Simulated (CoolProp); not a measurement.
A single-stage vapour-compression cycle with CF3OCH3 (HFE-143m): evaporating at 252.15 K (dew point), condensing at 306.15 K (bubble point), superheat 5 K, subcooling 8 K, compressor efficiency 0.65, no pressure losses. Each further row changes one setting.

Computed with CoolProp (reference Helmholtz-energy equation of state, Akasaka 2012).

| case | cooling COP | pressure ratio | discharge temperature (K) | refrigerating effect (kJ/kg) | volumetric capacity (kJ/m³) |
|---|---|---|---|---|---|
| as stated | 2.50 | 6.36 | 333.6 | 152 | 850 |
| evaporating temperature 257.15 K | 2.88 | 5.17 | 330.7 | 156 | 1060 |
| condensing temperature 301.15 K | (withheld) | 5.53 | 327.6 | 160 | 890 |
| subcooling 13 K | 2.62 | 6.36 | 333.6 | 160 | 890 |
| superheat 15 K | 2.52 | 6.36 | 344.5 | (withheld) | 859 |
| compressor efficiency 0.55 | 2.12 | 6.36 | (withheld) | 152 | 850 |

Q: Some entries are withheld; supply them.

A: 
- condensing temperature 301.15 K, cooling COP: 2.84
- superheat 15 K, refrigerating effect (kJ/kg): 161
- compressor efficiency 0.55, discharge temperature (K): 343.8
